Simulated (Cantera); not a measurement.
A closed system holds: 1 mol Si, a varied amount of H2O, 94 mol H2, 0.92 mol CO2, at 0.0133 bar.

Equilibrium computed with Cantera from the NASA thermochemical tables; the gas is ideal and each condensed phase is pure. Candidate condensed phases: C, C6H6, C7H8, C8H18, H2O, Si, SiC, SiO2; 123 gas species. Mutual solubility and eutectic melting of coexisting phases are not modelled. The tables hold silica as quartz up to 1696 K and as liquid above; real silica turns to tridymite and cristobalite and melts near 1996 K. Rates play no part.

Question: What condenses at these points (T in K, n(H2O) in mol): (1098, 0.029); (1498, 0.039); (1298, 0.053); (1598, 0.11); (2098, 0.072); (1198, 0.098); (2198, 0.098); (1498, 0.029)?

Answer: 
| T (K) | n(H2O) in mol | condensed phases | Si condensed (%) |
|---|---|---|---|
| 1098 | 0.029 | C + SiC + SiO2 | 100.0 |
| 1498 | 0.039 | SiC | 2.1 |
| 1298 | 0.053 | SiC + SiO2 | 99.5 |
| 1598 | 0.11 | SiO2 | 1.3 |
| 2098 | 0.072 | gas only | 0.0 |
| 1198 | 0.098 | C + SiC + SiO2 | 100.0 |
| 2198 | 0.098 | gas only | 0.0 |
| 1498 | 0.029 | SiC | 2.6 |
